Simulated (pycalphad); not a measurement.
Source of the numbers: pycalphad with the COST 507 light-alloy database (1999); pressure 1 atm. The database dates from 1999; later assessments differ in places, in temperatures and in the compounds included. Amounts are mole fractions of atoms.

Question: Give the equilibrium state of Al-39.9N (at.%) at 2050 K.

Answer: ALN, fraction 0.798, with 50.0 N at.%; LIQUID, fraction 0.202, with 0.12 N at.%.

Question: Give the equilibrium state of Al-39.9N (at.%) at 750 K.

Answer: 
```
T = 750.00 K, P = 101325 Pa, N = 1 mol of atoms
G = -142023 J/mol, H = -117022 J/mol, S = 33.34 J/(mol K)  (SER reference)
chemical potentials (J/mol): Al -27472, N -314567
phase             fraction      x(Al)       x(N)
ALN                 0.7980     0.5000     0.5000
FCC_A1              0.2020     1.0000      1e-14
```

Database names, with the compositions (at.%) that they take in these runs: ALN: Al 50 N 50. FCC_A1 is fcc.
